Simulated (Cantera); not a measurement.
A Cantera script and what it prints.

```python
import numpy as np
import cantera as ct

gas_names = """
    NO NbO2 N2O
""".split()
cond_names = """
    Nb2O5(s) Nb2O5(L)
""".split()


def load(file, names, dense=False):
    # The tables refer to 1 bar. Condensed volumes are neglected.
    table = {s.name: s for s in ct.Species.list_from_file(file)}
    out = []
    for n in names:
        d = dict(table[n].input_data)
        d["thermo"] = dict(d["thermo"], **{"reference-pressure": 1e5})
        if dense:
            d["equation-of-state"] = {"model": "constant-volume", "density": "1e6 g/cm^3"}
        out.append(ct.Species.from_dict(d))
    return out


species = {s.name: s for s in load("nasa_gas.yaml", gas_names) + load("nasa_condensed.yaml", cond_names)}
# Each term lists the table entries of one substance; the one whose range holds T is used.
reactions = {
    '2 NO(g) + 2 NbO2(g) = N2O(g) + Nb2O5':
        [(-2, ['NO']), (-2, ['NbO2']), (1, ['N2O']), (1, ['Nb2O5(s)', 'Nb2O5(L)'])],
}


def pick(names, T):
    return next(species[n] for n in names if species[n].thermo.min_temp <= T <= species[n].thermo.max_temp)


results = []
for label, terms in reactions.items():
    print(label)
    print("     T/K   dH/kJ  dS/(J/K)   dG/kJ   log10 K")
    for T in [300, 1000, 1075, 1150, 1225, 1300, 1375, 1450, 1525, 1600]:
        used = [(nu, pick(names, T)) for nu, names in terms]
        dH = sum(nu * s.thermo.h(T) for nu, s in used) / 1e6
        dS = sum(nu * s.thermo.s(T) for nu, s in used) / 1e3
        dG = dH - T * dS / 1e3
        logK = -dG * 1e6 / (ct.gas_constant * T * np.log(10))
        results.append((label, T, dH, dS, dG, logK, [s.name for _, s in used]))
        print(f"{T:8g} {dH:8.1f} {dS:8.1f} {dG:8.1f} {logK:8.2f}")
```

It prints:

```
2 NO(g) + 2 NbO2(g) = N2O(g) + Nb2O5
     T/K   dH/kJ  dS/(J/K)   dG/kJ   log10 K
     300  -1600.4   -609.8  -1417.5   246.80
    1000  -1571.0   -562.3  -1008.6    52.69
    1075  -1567.1   -558.6   -966.6    46.97
    1150  -1563.1   -555.0   -924.9    42.01
    1225  -1559.1   -551.7   -883.4    37.67
    1300  -1555.1   -548.4   -842.1    33.84
    1375  -1551.0   -545.4   -801.1    30.43
    1450  -1546.9   -542.5   -760.3    27.39
    1525  -1542.7   -539.7   -719.7    24.65
    1600  -1538.6   -537.0   -679.3    22.18
```

Source: NASA polynomial tables (part measured, part estimated), evaluated in Cantera. Condensed species are held in their standard states even where they would react or evaporate.
